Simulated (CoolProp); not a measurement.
The fluid at 314.25 K and 0.881 MPa expands adiabatically to 0.165 MPa with isentropic efficiency 0.7. The same conditions are run with several fluids, on thermodynamics alone (safety and materials aside).

Computed with CoolProp (reference Helmholtz-energy equation of state of each fluid (sulfur hexafluoride: Guder 2009; R404A: Lemmon 2003; CF4 (R14): Platzer 1990; methane: Setzmann 1991; CHF3 (R23): Penoncello 2003)). The equations of Platzer and Polt are older, rougher fits. Blends and air are pseudo-pure fits.

```json
[
 {"fluid": "sulfur hexafluoride", "work (kJ/kg)": "18.4", "final temperature (K)": "…", "final density (kg/m³)": "…"},
 {"fluid": "R404A", "work (kJ/kg)": "…", "final temperature (K)": "…", "final density (kg/m³)": "7.39"},
 {"fluid": "CF4 (R14)", "work (kJ/kg)": "30.4", "final temperature (K)": "266.3", "final density (kg/m³)": "…"},
 {"fluid": "methane", "work (kJ/kg)": "156", "final temperature (K)": "…", "final density (kg/m³)": "1.33"},
 {"fluid": "CHF3 (R23)", "work (kJ/kg)": "36.3", "final temperature (K)": "255.7", "final density (kg/m³)": "…"}
]
```

Fill in the missing entries.


- sulfur hexafluoride, final temperature (K): 280.4
- sulfur hexafluoride, final density (kg/m³): 10.6
- R404A, work (kJ/kg): 26.2
- R404A, final temperature (K): 272.6
- CF4 (R14), final density (kg/m³): 6.62
- methane, final temperature (K): 240.6
- CHF3 (R23), final density (kg/m³): 5.55
